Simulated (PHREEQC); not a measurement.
# Copper plating or etch bath: an equilibrium model

Consider water at 75 °C with 0.025 mol/kgw CuSO4 and 9.9e-05 mol/kgw FeCl3. Closed to the air; pH follows from the charge balance.

Model: ion-association model, wateq4f.dat, run in PHREEQC.

Question: Give the saturation index SI = log(IAP/K) of Hematite (Fe2O3), Tenorite (CuO), Atacamite (Cu2(OH)3Cl), Chalcanthite (CuSO4:5H2O), before anything precipitates. Which could form?

Answer: Hematite +14.93; Tenorite +0.01; Atacamite -1.13; Chalcanthite -1.94. Supersaturated: Hematite, Tenorite. (pH 4.11.)

Constants without temperature data keep their 25 °C values here.
